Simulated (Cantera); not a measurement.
What does this Cantera script print?

```python
import numpy as np
import cantera as ct

gas = ct.Solution("gri30.yaml")


def delay(T, t_max=10):
    gas.TPX = T, 190000, {'C2H4': 1, 'O2': 1.88, 'N2': 12.9}
    reactor = ct.IdealGasConstPressureReactor(gas, clone=False)
    net = ct.ReactorNet([reactor])
    net.rtol, net.atol = 1e-8, 1e-16
    while net.time < t_max:
        t_old, T_old = net.time, reactor.T
        net.step()
        if reactor.T > T + 400:  # ignition: a rise of 400 K
            return t_old + (T + 400 - T_old) / (reactor.T - T_old) * (net.time - t_old)
    return np.nan


taus = []
for T in [1248, 1348, 1448, 1548, 1648, 1748, 1848, 1948]:
    taus.append(delay(T))
    print(f"T0 = {T:6g} K   tau = {taus[-1]:.4e} s")
```

Result:

```
T0 =   1248 K   tau = 2.2868e-04 s
T0 =   1348 K   tau = 5.8557e-05 s
T0 =   1448 K   tau = 3.0085e-05 s
T0 =   1548 K   tau = 1.9190e-05 s
T0 =   1648 K   tau = 1.3556e-05 s
T0 =   1748 K   tau = 1.0153e-05 s
T0 =   1848 K   tau = 7.8893e-06 s
T0 =   1948 K   tau = 6.2830e-06 s
```

Model: GRI-Mech 3.0 (53 species, 325 reactions), integrated in Cantera. GRI-Mech 3.0 was tuned for natural gas; its chemistry of ethylene as a main component is partial and can be far from experiment.
